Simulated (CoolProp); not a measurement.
A single-stage vapour-compression cycle with the fluid: evaporating at 233.15 K (dew point), condensing at 282.15 K (bubble point), superheat 0 K, subcooling 2 K, compressor efficiency 0.65, no pressure losses. The same conditions are run with several fluids, on thermodynamics alone (safety and materials aside).

Computed with CoolProp (reference Helmholtz-energy equation of state of each fluid (sulfur dioxide: Gao 2016; R1123: Akasaka 2020; n-perfluorobutane: Gao 2022; R407C: Lemmon 2003; R143a: Lemmon and Jacobsen 2000; CH2F2 (R32): Tillner-Roth 1997)). Blends and air are pseudo-pure fits.

```json
[
 {"fluid": "sulfur dioxide", "cooling COP": "2.53", "pressure ratio": "[?]", "discharge temperature (K)": "448.8", "refrigerating effect (kJ/kg)": "351", "volumetric capacity (kJ/m³)": "253"},
 {"fluid": "R1123", "cooling COP": "2.39", "pressure ratio": "5.18", "discharge temperature (K)": "319.2", "refrigerating effect (kJ/kg)": "143", "volumetric capacity (kJ/m³)": "1760"},
 {"fluid": "n-perfluorobutane", "cooling COP": "2.12", "pressure ratio": "9.61", "discharge temperature (K)": "282.2", "refrigerating effect (kJ/kg)": "58.4", "volumetric capacity (kJ/m³)": "117"},
 {"fluid": "R407C", "cooling COP": "[?]", "pressure ratio": "[?]", "discharge temperature (K)": "342.1", "refrigerating effect (kJ/kg)": "178", "volumetric capacity (kJ/m³)": "703"},
 {"fluid": "R143a", "cooling COP": "[?]", "pressure ratio": "5.76", "discharge temperature (K)": "313.7", "refrigerating effect (kJ/kg)": "[?]", "volumetric capacity (kJ/m³)": "1000"},
 {"fluid": "CH2F2 (R32)", "cooling COP": "2.50", "pressure ratio": "6.06", "discharge temperature (K)": "375.4", "refrigerating effect (kJ/kg)": "290", "volumetric capacity (kJ/m³)": "1470"}
]
```

Fill in the missing entries.


- sulfur dioxide, pressure ratio: 10.3
- R407C, cooling COP: 2.17
- R407C, pressure ratio: 8.79
- R143a, cooling COP: 2.46
- R143a, refrigerating effect (kJ/kg): 154

The compression ends wet for: n-perfluorobutane.
